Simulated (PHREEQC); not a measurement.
Synthetic water in mg/L, 85 °C, pH 1.97, pe 9.1: Na 305; K 428; Ca 182; Mg 464; Cl 609; S(6) as SO4 3630; O(0) (dissolved oxygen) 6.79; Ba 1.88; N(5) as NO3 3.87; Cu(2) 26.5.

Valence states are taken as typed.

The numbers come from PHREEQC with the ion-association model, phreeqc.dat.

Each row changes one thing in this solution. This is a speciation only: nothing precipitates in the calculation.

```tsv
case	ionic strength (mol/kgw)	HSO4- (mol/kgw)	K+ (mol/kgw)	Mg+2 (mol/kgw)	SO4-2 (mol/kgw)	Ca+2 (mol/kgw)	SI of Gypsum (CaSO4:2H2O)	SI of Barite (BaSO4)
as made	0.0801	0.0186	0.0105	0.00992	0.00809	0.00336	-0.67	+1.46
all concentrations times 2 at the same typed pH	0.146	0.0323	?	0.0169	?	0.00617	?	+1.84
temperature from 85 to 90 °C at the same typed pH	0.0795	0.0195	0.0105	0.0100	?	0.00341	-0.69	+1.42
Ba from 1.88 to 3.76 mg/L	0.0802	0.0186	0.0105	0.00992	0.00809	0.00336	-0.67	?
```

### Question
Complete the blanks.

### Answer

- all concentrations times 2 at the same typed pH, K+ (mol/kgw): 0.0206
- all concentrations times 2 at the same typed pH, SO4-2 (mol/kgw): 0.0167
- all concentrations times 2 at the same typed pH, SI of Gypsum (CaSO4:2H2O): -0.28
- temperature from 85 to 90 °C at the same typed pH, SO4-2 (mol/kgw): 0.00738
- Ba from 1.88 to 3.76 mg/L, SI of Barite (BaSO4): +1.76

Some of these states are supersaturated (in Barite, for instance). Constants without temperature data keep their 25 °C values here.
